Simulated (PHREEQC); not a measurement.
Part of a PHREEQC output (ion-association model, wateq4f.dat) (species under 1e-09 mol/kgw left out):

```
Initial solution 1.

-----------------------------Solution composition------------------------------

	Elements           Molality       Moles

	F                 1.464e-01   1.464e-01
	S(6)              4.500e-03   4.500e-03
	Si                1.700e-02   1.700e-02
	Tma               2.400e-03   2.400e-03

----------------------------Description of solution----------------------------

                                       pH  =   1.545      Charge balance
                                       pe  =   4.000
                        Activity of water  =   0.998
                 Ionic strength (mol/kgw)  =   5.274e-02
                       Mass of water (kg)  =   1.000e+00
                 Total alkalinity (eq/kg)  =  -1.530e-01
                       Temperature (°C)  =  94.00
                  Electrical balance (eq)  =  -1.142e-12
 Percent error, 100*(Cat-|An|)/(Cat+|An|)  =  -0.00
                               Iterations  =  13
                                  Total H  = 1.111085e+02
                                  Total O  = 5.552976e+01

----------------------------Distribution of species----------------------------

                                               Log       Log       Log    mole V
   Species          Molality    Activity  Molality  Activity     Gamma  cm³/mol

   H+              3.426e-02   2.852e-02    -1.465    -1.545    -0.080      0.00
   H2O             5.551e+01   9.981e-01     1.744    -0.001     0.000     18.72
F             1.464e-01
   HF              5.129e-02   5.192e-02    -1.290    -1.285     0.005     (0)
   SiF6-2          1.561e-02   6.359e-03    -1.806    -2.197    -0.390     (0)
   H2F2            4.337e-04   4.390e-04    -3.363    -3.358     0.005     (0)
   F-              3.878e-04   3.034e-04    -3.411    -3.518    -0.107     (0)
   HF2-            8.177e-05   6.398e-05    -4.087    -4.194    -0.107     (0)
S(6)          4.500e-03
   HSO4-           4.037e-03   3.204e-03    -2.394    -2.494    -0.100     (0)
   SO4-2           4.627e-04   1.875e-04    -3.335    -3.727    -0.392     (0)
Si            1.700e-02
   SiF6-2          1.561e-02   6.359e-03    -1.806    -2.197    -0.390     (0)
   H4SiO4          1.386e-03   1.402e-03    -2.858    -2.853     0.005     (0)
Tma           2.400e-03
   Tma+            2.400e-03   1.892e-03    -2.620    -2.723    -0.103     (0)

------------------------------Saturation indices-------------------------------

  Phase               SI** log IAP   log K(367 K,   1 atm)

  Chalcedony        0.05     -2.85   -2.90  SiO2
  Cristobalite     -0.02     -2.85   -2.83  SiO2
  H2(g)           -11.09    -14.48   -3.39  H2
  H2O(g)           -0.06     -0.00    0.06  H2O
  O2(g)           -42.22    -45.33   -3.11  O2
  Quartz            0.30     -2.85   -3.16  SiO2
  Silicagel        -0.45     -2.85   -2.41  SiO2
  SiO2(a)          -0.60     -2.85   -2.25  SiO2

**For a gas, SI = log10(fugacity). Fugacity = pressure * phi / 1 atm.
  For ideal gases, phi = 1.
```

Task: What share of the F does its main species hold, and what mean charge does dissolved F carry?

Result: SiF6-2 holds 64 % of the F; over all its species the charge per F is -0.22.

No solid was allowed to form. Examples of supersaturated solids here: Quartz (slow to form). Others may be too. (CH3)4N+ isn't in the database: it is added as a free cation with an ion size of 4 Å. At this temperature some constants are extrapolated from 25 °C, and those without enthalpy data are left unchanged. SiF6-2 is the database's only silicon fluoride. Rows of some solids may be left out of the saturation table. The pe isn't typed and stays at its default of 4, so the indices of metals, sulfur and redox gases mean little. Solids whose constants lack an enthalpy keep their 25 °C log K in the table.
